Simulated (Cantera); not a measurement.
An isothermal, constant-pressure homogeneous reactor starts with CH₂O : O₂ : N₂ = 0.0086 : 0.047 : 1 (molar parts), equivalence ratio 0.18, at 1025 K and 7500 Torr. Integrator tolerance rtol = 1e-08.

Computed with Cantera and GRI-Mech 3.0 (53 species, 325 reactions).

What does this change do: temperature 1025 to 1575 K?


| quantity | before | after |
|---|---|---|
| x(CH₂O) at 4.00 s | <1e-12 (gas-phase equilibrium <1e-12) | <1e-12 (gas-phase equilibrium <1e-12) |
| x(O₂) at 4.00 s | 0.0367 (gas-phase equilibrium 0.0364) | 0.0364 (gas-phase equilibrium 0.0360) |
| x(C₂H₄) at 4.00 s | <1e-12 (gas-phase equilibrium <1e-12) | <1e-12 (gas-phase equilibrium <1e-12) |
| x(OH) at 4.00 s | 1.01e-8 (gas-phase equilibrium 1.92e-8) | 1.51e-5 (gas-phase equilibrium 1.51e-5) |
| x(CO₂) at 4.00 s | 0.00756 (gas-phase equilibrium 0.00815) | 0.00815 (gas-phase equilibrium 0.00815) |
| x(H₂O₂) at 4.00 s | 3.28e-8 (gas-phase equilibrium 1.89e-11) | 1.54e-9 (gas-phase equilibrium 1.54e-9) |
